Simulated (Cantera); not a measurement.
An isothermal, constant-pressure homogeneous reactor starts with 24.6 % CH4, 68.8 % CO2, 2.95 % H2, 3.69 % N2, at 1725 K and 10.0 bar.

Model: GRI-Mech 3.0 (53 species, 325 reactions), integrated in Cantera.

x: mole fraction; the columns are a selection and need not sum to one.

```
t (s)       x CH4  x CO2    x H2    x C2H4       x O    x C2H6
--------  -------  -----  ------  --------  --------  --------
1.00e-5     0.245  0.688  0.0298       ___  7.57e-12  0.000160
3.98e-5     0.242  0.687  0.0312       ___  1.39e-11  0.000909
0.000158    0.230  0.680  0.0397       ___  2.68e-11   0.00179
0.000631    0.188  0.642  0.0718       ___  3.55e-11   0.00105
0.00251     0.109  0.519  0.0955       ___  4.80e-11  0.000373
0.0100     0.0309  0.324  0.0701       ___  7.27e-11   6.30e-5
0.0398     0.0157  0.226   0.103       ___  8.44e-11   1.36e-5
0.158     0.00959  0.158   0.152       ___  1.16e-10   3.52e-6
0.631     0.00148  0.132   0.179       ___  1.39e-10   7.29e-8
2.51      1.38e-6  0.129   0.182  1.75e-11  1.40e-10    <1e-12
10.0      7.01e-7  0.129   0.182  5.75e-12  1.40e-10    <1e-12
```

Problem. Some entries are withheld; supply them.

Solution. 
- 1.00e-5, x C2H4: 3.53e-5
- 3.98e-5, x C2H4: 0.000466
- 0.000158, x C2H4: 0.00399
- 0.000631, x C2H4: 0.00755
- 0.00251, x C2H4: 0.00433
- 0.0100, x C2H4: 0.00237
- 0.0398, x C2H4: 0.00181
- 0.158, x C2H4: 0.000625
- 0.631, x C2H4: 1.35e-5
